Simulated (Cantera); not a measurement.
A freely propagating, adiabatic, planar premixed flame of 4.18 % C2H4, 16.9 % O2, 63.5 % N2, 15.4 % CO2, unburnt at 650 K and 0.133 bar; unity-Lewis-number transport, grid criteria slope 0.08 and curve 0.16, no radiation.

Model: GRI-Mech 3.0 (53 species, 325 reactions), integrated in Cantera. GRI-Mech 3.0 was tuned for natural gas; its chemistry of ethylene as a main component is partial and can be far from experiment. Unity Lewis numbers drop preferential diffusion, which matters most where H2 and H carry the flame. Burning velocities carry a grid error of a few per cent, more on coarse grids.

### Question
Predict: laminar burning velocity; thermal thickness; peak x(H2O2); peak x(CH2CO); peak x(CH3).

### Answer
* **laminar burning velocity**: 122 cm/s
* **thermal thickness**: 2.62 mm
* **peak x(H2O2)**: 7.84e-5
* **peak x(CH2CO)**: 0.00137
* **peak x(CH3)**: 0.000370
